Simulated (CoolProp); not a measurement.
A single-stage vapour-compression cycle with 1-butene: evaporating at 313.15 K (dew point), condensing at 353.15 K (bubble point), superheat 5 K, subcooling 0 K, compressor efficiency 0.75, no pressure losses. Each further row changes one setting.

Computed with CoolProp (reference Helmholtz-energy equation of state, Lemmon 2005). It is a short technical equation, of lower accuracy than the large ones.

```tsv
case	cooling COP	pressure ratio	discharge temperature (K)	refrigerating effect (kJ/kg)	volumetric capacity (kJ/m³)
as stated	4.67	2.61	361.3	251	2730
evaporating temperature 318.15 K	___	2.28	360.6	257	___
condensing temperature 348.15 K	5.53	2.35	356.1	264	2870
subcooling 5 K	4.92	2.61	361.3	264	2870
superheat 15 K	___	2.61	370.9	___	___
compressor efficiency 0.65	4.05	2.61	___	251	2730
```

**Question.** Some entries are withheld; supply them.

**Answer.** 
- evaporating temperature 318.15 K, cooling COP: 5.55
- evaporating temperature 318.15 K, volumetric capacity (kJ/m³): 3180
- superheat 15 K, cooling COP: 4.76
- superheat 15 K, refrigerating effect (kJ/kg): 268
- superheat 15 K, volumetric capacity (kJ/m³): 2790
- compressor efficiency 0.65, discharge temperature (K): 365.1
